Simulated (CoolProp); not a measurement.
A single-stage vapour-compression cycle with the fluid: evaporating at 231.15 K (dew point), condensing at 301.15 K (bubble point), superheat 10 K, subcooling 2 K, compressor efficiency 0.8, no pressure losses. The same conditions are run with several fluids, on thermodynamics alone (safety and materials aside).

Model: reference Helmholtz-energy equation of state of each fluid (sulfur dioxide: Gao 2016; R1234ze(E): Thol 2016; propylene: Lemmon 2013; 1-butene: Lemmon 2005; R410A: Lemmon 2003; vinyl chloride: Thol 2022), in CoolProp. Blends and air are pseudo-pure fits.

| fluid | cooling COP | pressure ratio | discharge temperature (K) | refrigerating effect (kJ/kg) | volumetric capacity (kJ/m³) |
|---|---|---|---|---|---|
| sulfur dioxide | 1.94 | 22.6 | 500.5 | ? | ? |
| R1234ze(E) | 1.90 | 16.5 | 328.1 | ? | 242 |
| propylene | 1.92 | ? | 350.7 | 282 | 800 |
| 1-butene | 2.04 | 16.6 | 341.8 | 290 | 161 |
| R410A | 1.84 | 11.2 | 369.6 | 171 | 1040 |
| vinyl chloride | ? | 16.0 | 399.1 | 284 | 241 |

Problem. Some entries are withheld; supply them.

Solution. 
- sulfur dioxide, refrigerating effect (kJ/kg): 330
- sulfur dioxide, volumetric capacity (kJ/m³): 203
- R1234ze(E), refrigerating effect (kJ/kg): 127
- propylene, pressure ratio: 9.57
- vinyl chloride, cooling COP: 2.06
